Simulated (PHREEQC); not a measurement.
PHREEQC input (ion-association model, phreeqc.dat):

```
SOLUTION 1
  temp 30
  units mg/L
  pH 3.48
  pe 9.1
  Na 1000
  K 64.4
  Ca 39.7
  Mg 158
  Cl 300
  S(6) 2720 as SO4
  Si 42.3 as SiO2
END
```

Output (species under 1e-10 mol/kgw left out):

```
Initial solution 1.

-----------------------------Solution composition------------------------------

	Elements           Molality       Moles

	Ca                9.948e-04   9.948e-04
	Cl                8.499e-03   8.499e-03
	K                 1.654e-03   1.654e-03
	Mg                6.527e-03   6.527e-03
	Na                4.369e-02   4.369e-02
	S(6)              2.844e-02   2.844e-02
	Si                7.071e-04   7.071e-04

----------------------------Description of solution----------------------------

                                       pH  =   3.480
                                       pe  =   9.100
    Specific Conductance (µS/cm,  30°C)  = 6082
                        Density (g/cm³)  =   0.99948
                               Volume (L)  =   1.00490
                        Activity of water  =   0.999
                 Ionic strength (mol/kgw)  =   7.978e-02
                       Mass of water (kg)  =   1.000e+00
                 Total alkalinity (eq/kg)  =  -8.027e-04
                       Temperature (°C)  =  30.00
                  Electrical balance (eq)  =  -4.186e-03
 Percent error, 100*(Cat-|An|)/(Cat+|An|)  =  -3.91
                               Iterations  =   5
                                  Total H  = 1.110161e+02
                                  Total O  = 5.562279e+01

----------------------------Distribution of species----------------------------

                                               Log       Log       Log    mole V
   Species          Molality    Activity  Molality  Activity     Gamma  cm³/mol

   H+              3.973e-04   3.311e-04    -3.401    -3.480    -0.079      0.00
   H2O             5.551e+01   9.986e-01     1.744    -0.001     0.000     18.09
Ca            9.948e-04
   Ca+2            5.961e-04   2.465e-04    -3.225    -3.608    -0.384    -17.43
   CaSO4           3.975e-04   4.049e-04    -3.401    -3.393     0.008      7.68
   CaHSO4+         1.198e-06   9.492e-07    -5.922    -6.023    -0.101     (0)
Cl            8.499e-03
   Cl-             8.499e-03   6.638e-03    -2.071    -2.178    -0.107     18.43
K             1.654e-03
   K+              1.551e-03   1.208e-03    -2.809    -2.918    -0.108      9.37
   KSO4-           1.029e-04   8.237e-05    -3.987    -4.084    -0.097     34.46
Mg            6.527e-03
   Mg+2            3.271e-03   1.400e-03    -2.485    -2.854    -0.369    -21.36
   MgSO4           3.256e-03   3.316e-03    -2.487    -2.479     0.008      6.01
Na            4.369e-02
   Na+             4.177e-02   3.327e-02    -1.379    -1.478    -0.099     -0.90
   NaSO4-          1.914e-03   1.532e-03    -2.718    -2.815    -0.097     15.85
S(6)          2.844e-02
   SO4-2           2.236e-02   8.903e-03    -1.650    -2.050    -0.400     16.06
   MgSO4           3.256e-03   3.316e-03    -2.487    -2.479     0.008      6.01
   NaSO4-          1.914e-03   1.532e-03    -2.718    -2.815    -0.097     15.85
   HSO4-           4.042e-04   3.204e-04    -3.393    -3.494    -0.101     40.82
   CaSO4           3.975e-04   4.049e-04    -3.401    -3.393     0.008      7.68
   KSO4-           1.029e-04   8.237e-05    -3.987    -4.084    -0.097     34.46
   CaHSO4+         1.198e-06   9.492e-07    -5.922    -6.023    -0.101     (0)
Si            7.071e-04
   H4SiO4          7.071e-04   7.202e-04    -3.151    -3.143     0.008     51.69
   H3SiO4-         4.843e-10   3.795e-10    -9.315    -9.421    -0.106     28.32

------------------------------Saturation indices-------------------------------

  Phase               SI** log IAP   log K(303 K,   1 atm)

  Chalcedony        0.35     -3.14   -3.49  SiO2
  Chrysotile      -25.56      6.03   31.59  Mg3Si2O5(OH)4
  Gypsum           -1.08     -5.66   -4.58  CaSO4:2H2O
  H2(g)           -25.22    -28.33   -3.11  H2
  H2O(g)           -1.38     -0.00    1.38  H2O
  Halite           -5.23     -3.66    1.57  NaCl
  O2(g)           -31.21    -34.13   -2.93  O2
  Quartz            0.77     -3.14   -3.91  SiO2
  Sepiolite       -16.85     -1.22   15.63  Mg2Si3O7.5OH:3H2O
  Sepiolite(d)    -19.88     -1.22   18.66  Mg2Si3O7.5OH:3H2O
  SiO2(a)          -0.47     -3.14   -2.67  SiO2
  Sylvite          -6.02     -5.10    0.92  KCl
  Talc            -21.09     -0.25   20.84  Mg3Si4O10(OH)2

**For a gas, SI = log10(fugacity). Fugacity = pressure * phi / 1 atm.
  For ideal gases, phi = 1.
```

No solid was allowed to form. The solution is supersaturated, for example in Quartz (slow to form), Chalcedony (slow to form), so a real one may precipitate; this is no full list. Species that the database lacks are ignored. Rows of some solids may be left out of the saturation table.
